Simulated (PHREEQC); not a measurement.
Part of a PHREEQC output (ion-association model, phreeqc.dat) (species under 1e-09 mol/kgw left out):

```
Initial solution 1.

-----------------------------Solution composition------------------------------

	Elements           Molality       Moles

	Cu(2)             4.200e-03   4.200e-03
	N(5)              8.465e-03   8.465e-03
	Na                1.400e-03   1.400e-03
	S(6)              7.000e-04   7.000e-04

----------------------------Description of solution----------------------------

                                       pH  =   4.240      Charge balance
                                       pe  =   4.000
    Specific Conductance (µS/cm,  28°C)  = 1167
                        Density (g/cm³)  =   1.00136
                               Volume (L)  =   0.99953
                        Activity of water  =   1.000
                 Ionic strength (mol/kgw)  =   1.411e-02
                       Mass of water (kg)  =   1.000e+00
                 Total alkalinity (eq/kg)  =  -6.500e-05
                       Temperature (°C)  =  28.00
                           Pressure (atm)  = 100.00
                  Electrical balance (eq)  =   1.135e-11
 Percent error, 100*(Cat-|An|)/(Cat+|An|)  =   0.00
                               Iterations  =   9
                                  Total H  = 1.110125e+02
                                  Total O  = 5.553441e+01

----------------------------Distribution of species----------------------------

                                               Log       Log       Log    mole V
   Species          Molality    Activity  Molality  Activity     Gamma  cm³/mol

   H+              6.384e-05   5.758e-05    -4.195    -4.240    -0.045      0.00
   H2O             5.551e+01   9.998e-01     1.744    -0.000     0.000     18.00
Cu(2)         4.200e-03
   Cu+2            4.037e-03   2.569e-03    -2.394    -2.590    -0.196    -25.47
   CuSO4           1.619e-04   1.624e-04    -3.791    -3.789     0.001     13.45
   CuOH+           4.884e-07   4.328e-07    -6.311    -6.364    -0.052     (0)
   Cu2(OH)2+2      1.778e-07   1.101e-07    -6.750    -6.958    -0.208     (0)
   Cu(OH)2         1.682e-08   1.688e-08    -7.774    -7.773     0.001     (0)
N(5)          8.465e-03
   NO3-            8.465e-03   7.471e-03    -2.072    -2.127    -0.054     29.71
Na            1.400e-03
   Na+             1.398e-03   1.242e-03    -2.855    -2.906    -0.051     -0.89
   NaSO4-          2.381e-06   2.122e-06    -5.623    -5.673    -0.050     13.76
S(6)          7.000e-04
   SO4-2           5.337e-04   3.342e-04    -3.273    -3.476    -0.203     14.78
   CuSO4           1.619e-04   1.624e-04    -3.791    -3.789     0.001     13.45
   NaSO4-          2.381e-06   2.122e-06    -5.623    -5.673    -0.050     13.76
   HSO4-           2.034e-06   1.804e-06    -5.692    -5.744    -0.052     40.32

------------------------------Saturation indices-------------------------------

  Phase               SI** log IAP   log K(301 K, 100 atm)

  H2(g)           -16.53    -19.69   -3.16  H2
  H2O(g)           -1.40     -0.00    1.40  H2O
  O2(g)           -49.16    -52.13   -2.97  O2

**For a gas, SI = log10(fugacity). Fugacity = pressure * phi / 1 atm.
  For ideal gases, phi = 1.
```

### Question
What share of the S does its main species hold, and what mean charge does dissolved S carry?

### Answer
SO4-2 holds 76 % of the S; over all its species the charge per S is -1.53.

This is a speciation only: nothing precipitates in the calculation. Under pressure, the constants of complexes without a molar volume in the database are unreliable. Rows of some solids may be left out of the saturation table. The pe isn't typed and stays at its default of 4, so the indices of metals, sulfur and redox gases mean little. Solids without a molar volume get a wrong pressure term in the table.
